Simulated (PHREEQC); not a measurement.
PHREEQC input (ion-association model, phreeqc.dat):

```
SOLUTION 1
  temp 25
  units mol/kgw
  pH 7 charge
  F 0.086
  Na 0.075
  Si 1.2e-05
END
```

Output (species under 1e-12 mol/kgw left out):

```
Initial solution 1.

-----------------------------Solution composition------------------------------

	Elements           Molality       Moles

	F                 8.600e-02   8.600e-02
	Na                7.500e-02   7.500e-02
	Si                1.200e-05   1.200e-05

----------------------------Description of solution----------------------------

                                       pH  =   3.984      Charge balance
                                       pe  =   4.000
    Specific Conductance (µS/cm,  25°C)  = 6456
                        Density (g/cm³)  =   1.00039
                               Volume (L)  =   1.00298
                        Activity of water  =   0.997
                 Ionic strength (mol/kgw)  =   7.329e-02
                       Mass of water (kg)  =   1.000e+00
                 Total alkalinity (eq/kg)  =  -1.100e-02
                       Temperature (°C)  =  25.00
                  Electrical balance (eq)  =   5.567e-18
 Percent error, 100*(Cat-|An|)/(Cat+|An|)  =   0.00
                               Iterations  =  16
                                  Total H  = 1.110234e+02
                                  Total O  = 5.550622e+01

----------------------------Distribution of species----------------------------

                                               Log       Log       Log    mole V
   Species          Molality    Activity  Molality  Activity     Gamma  cm³/mol

   H+              1.238e-04   1.037e-04    -3.907    -3.984    -0.077      0.00
   OH-             1.240e-10   9.732e-11    -9.906   -10.012    -0.105     -3.80
   H2O             5.551e+01   9.973e-01     1.744    -0.001     0.000     18.07
F             8.600e-02
   F-              7.094e-02   5.566e-02    -1.149    -1.254    -0.105     -1.09
   HF              8.514e-03   8.659e-03    -2.070    -2.063     0.007     12.50
   HF2-            2.314e-03   1.849e-03    -2.636    -2.733    -0.097     22.29
   NaF             1.850e-03   1.881e-03    -2.733    -2.726     0.007      7.26
   SiF6-2          1.200e-05   4.976e-06    -4.921    -5.303    -0.382     43.47
Na            7.500e-02
   Na+             7.315e-02   5.874e-02    -1.136    -1.231    -0.095     -1.15
   NaF             1.850e-03   1.881e-03    -2.733    -2.726     0.007      7.26
Si            1.200e-05
   SiF6-2          1.200e-05   4.976e-06    -4.921    -5.303    -0.382     43.47

------------------------------Saturation indices-------------------------------

  Phase               SI** log IAP   log K(298 K,   1 atm)

  Chalcedony       -8.47    -12.02   -3.55  SiO2
  H2(g)           -16.02    -19.12   -3.10  H2
  H2O(g)           -1.50     -0.00    1.50  H2O
  O2(g)           -51.25    -54.15   -2.89  O2
  Quartz           -8.04    -12.02   -3.98  SiO2
  SiO2(a)          -9.31    -12.02   -2.71  SiO2

**For a gas, SI = log10(fugacity). Fugacity = pressure * phi / 1 atm.
  For ideal gases, phi = 1.
```

Precipitation was switched off in this run. SiF6-2 is the database's only silicon fluoride. Rows of some solids may be left out of the saturation table. The pe isn't typed and stays at its default of 4, so the indices of metals, sulfur and redox gases mean little.
